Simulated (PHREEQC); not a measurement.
Part of a PHREEQC output (ion-association model, phreeqc.dat) (species under 1e-09 mol/kgw left out):

```
Initial solution 1.

-----------------------------Solution composition------------------------------

	Elements           Molality       Moles

	C(4)              7.800e-04   7.800e-04
	F                 1.100e-04   1.100e-04
	K                 1.560e-03   1.560e-03
	Li                1.600e-03   1.600e-03

----------------------------Description of solution----------------------------

                                       pH  =  10.467      Charge balance
                                       pe  =   4.000
    Specific Conductance (µS/cm,  50°C)  = 945
                        Density (g/cm³)  =   0.98817
                               Volume (L)  =   1.01212
                        Activity of water  =   1.000
                 Ionic strength (mol/kgw)  =   3.711e-03
                       Mass of water (kg)  =   1.000e+00
                 Total alkalinity (eq/kg)  =   3.050e-03
                       Total CO2 (mol/kg)  =   7.800e-04
                       Temperature (°C)  =  50.00
                  Electrical balance (eq)  =  -2.214e-13
 Percent error, 100*(Cat-|An|)/(Cat+|An|)  =  -0.00
                               Iterations  =   8
                                  Total H  = 1.110144e+02
                                  Total O  = 5.551028e+01

----------------------------Distribution of species----------------------------

                                               Log       Log       Log    mole V
   Species          Molality    Activity  Molality  Activity     Gamma  cm³/mol

   OH-             1.719e-03   1.603e-03    -2.765    -2.795    -0.030     -3.76
   H2O             5.551e+01   9.999e-01     1.744    -0.000     0.000     18.23
C(4)          7.800e-04
   CO3-2           5.506e-04   4.202e-04    -3.259    -3.377    -0.117     -5.16
   HCO3-           2.293e-04   2.144e-04    -3.640    -3.669    -0.029     25.74
   CO2             1.412e-08   1.413e-08    -7.850    -7.850     0.000     35.66
F             1.100e-04
   F-              1.100e-04   1.026e-04    -3.959    -3.989    -0.030     -1.48
K             1.560e-03
   K+              1.560e-03   1.455e-03    -2.807    -2.837    -0.030      9.61
Li            1.600e-03
   Li+             1.600e-03   1.497e-03    -2.796    -2.825    -0.029     -1.97

------------------------------Saturation indices-------------------------------

  Phase               SI** log IAP   log K(323 K,   1 atm)

  CO2(g)           -6.14     -7.85   -1.71  CO2
  H2(g)           -29.05    -32.18   -3.14  H2
  H2O(g)           -0.92     -0.00    0.92  H2O
  O2(g)           -17.54    -20.57   -3.03  O2

**For a gas, SI = log10(fugacity). Fugacity = pressure * phi / 1 atm.
  For ideal gases, phi = 1.
```

### Question
What share of the C does its main species hold, and what mean charge does dissolved C carry?

### Answer
CO3-2 holds 71 % of the C; over all its species the charge per C is -1.71.

This is a speciation only: nothing precipitates in the calculation. Complexes and solids missing from the database can't appear. At this temperature some constants are extrapolated from 25 °C, and those without enthalpy data are left unchanged. Rows of some solids may be left out of the saturation table. The pe isn't typed and stays at its default of 4, so the indices of metals, sulfur and redox gases mean little. Solids whose constants lack an enthalpy keep their 25 °C log K in the table.
